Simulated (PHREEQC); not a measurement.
Make-up at 25 °C: 0.0013 mol NaHCO3, 0.0008 mol K2HPO4 and 0.00056 mol KCl per kg of water. Closed to the air; pH follows from the charge balance.

All values are PHREEQC results (ion-association model, wateq4f.dat), not measurements.

Each row changes one thing in this solution. This is a speciation only: nothing precipitates in the calculation.

```csv
case,pH,ionic strength (mol/kgw),HPO4-2 (mol/kgw),H2PO4- (mol/kgw),KHPO4- (mol/kgw),NaHPO4- (mol/kgw),SI of Halite (NaCl)
as made,8.59,0.00425,0.000770,2.61e-5,2.45e-6,1.48e-6,-7.78
temperature from 25 to 60 °C,8.34,0.00424,0.000758,3.79e-5,2.37e-6,1.42e-6,-7.86
0.00034 mol/kgw CsOH added,9.68,0.00487,0.000791,2.13e-6,[?],1.48e-6,-7.79
NaHCO3 replaced by NaOH at the same molality,11.06,0.00436,[?],8.36e-8,2.35e-6,1.42e-6,-7.78
9.6e-05 mol/kgw HNO3 added,8.06,[?],0.000714,8.23e-5,[?],1.37e-6,-7.78
NaHCO3 from 0.0013 to 0.00195 mol/kgw,8.52,0.00491,0.000766,2.97e-5,2.39e-6,2.16e-6,-7.61
diluted 2-fold with water,8.58,0.00213,0.000385,1.39e-5,6.62e-7,3.98e-7,-8.37
temperature from 25 to 40 °C,8.48,0.00425,0.000765,3.07e-5,2.42e-6,1.46e-6,-7.82
```

Problem. What belongs in the gaps?

Solution. 
- 0.00034 mol/kgw CsOH added, KHPO4- (mol/kgw): 2.47e-6
- NaHCO3 replaced by NaOH at the same molality, HPO4-2 (mol/kgw): 0.000741
- 9.6e-05 mol/kgw HNO3 added, ionic strength (mol/kgw): 0.00418
- 9.6e-05 mol/kgw HNO3 added, KHPO4- (mol/kgw): 2.28e-6

Species that the database lacks are ignored. H3PO4, which wateq4f.dat lacks, is added to it with the constant of phreeqc.dat. Away from 25 °C the constants follow the database's enthalpies or fits; those with neither stay at their 25 °C values.
